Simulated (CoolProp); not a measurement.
R1234yf at 298.15 K and 0.0735 MPa is throttled through a valve to 0.0203 MPa with no heat exchange. Each further row changes one setting.

Values from CoolProp's reference Helmholtz-energy equation of state, Lemmon 2022.

```
case                         temperature change (K)  final density (kg/m³)
---------------------------  ----------------------  ---------------------
as stated                                       ___                    ___
outlet pressure 0.00609 MPa                     ___                    ___
outlet pressure 0.0264 MPa                      ___                   1.23
```

What belongs in the gaps?


- as stated, temperature change (K): -1.0
- as stated, final density (kg/m³): 0.941
- outlet pressure 0.00609 MPa, temperature change (K): -1.2
- outlet pressure 0.00609 MPa, final density (kg/m³): 0.282
- outlet pressure 0.0264 MPa, temperature change (K): -0.9
